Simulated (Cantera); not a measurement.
A perfectly stirred reactor is fed with 3.19 % C2H4, 20.3 % O2, 76.5 % N2, equivalence ratio 0.47, at 15.0 bar; it is adiabatic with a 725 K inlet, and is followed from long to short residence time, starting on the burning branch (τ in s: 0.023, 0.0086, 0.0033, 0.0012, 0.00047, 0.00018, 6.8e-05, 2.6e-05, 9.9e-06, 3.7e-06).

Detailed kinetics in Cantera: GRI-Mech 3.0 (53 species, 325 reactions). GRI-Mech 3.0 was tuned for natural gas; its chemistry of ethylene as a main component is partial and can be far from experiment. The pressure lies above the range GRI-Mech 3.0 was tuned for (to about 10 atm).

Q: Predict: blow-out, bracketed by the residence times tried; x(C2H4) at τ = 23.0 ms; x(O2) at τ = 23.0 ms; x(HO2) at τ = 23.0 ms; x(CH3) at τ = 23.0 ms; x(H2O2) at τ = 23.0 ms; x(C2H4) at τ = 0.180 ms; x(O2) at τ = 0.180 ms; x(HO2) at τ = 0.180 ms; x(CH3) at τ = 0.180 ms; x(H2O2) at τ = 0.180 ms.

A: 
| Item | Result |
|---|---|
| blow-out, bracketed by the residence times tried | burning at 68.0 µs, out at 26.0 µs |
| x(C2H4) at τ = 23.0 ms | 3.82e-6 |
| x(O2) at τ = 23.0 ms | 0.108 |
| x(HO2) at τ = 23.0 ms | 2.27e-6 |
| x(CH3) at τ = 23.0 ms | 1.05e-7 |
| x(H2O2) at τ = 23.0 ms | 1.32e-7 |
| x(C2H4) at τ = 0.180 ms | 0.000115 |
| x(O2) at τ = 0.180 ms | 0.110 |
| x(HO2) at τ = 0.180 ms | 3.42e-5 |
| x(CH3) at τ = 0.180 ms | 7.75e-6 |
| x(H2O2) at τ = 0.180 ms | 8.02e-7 |
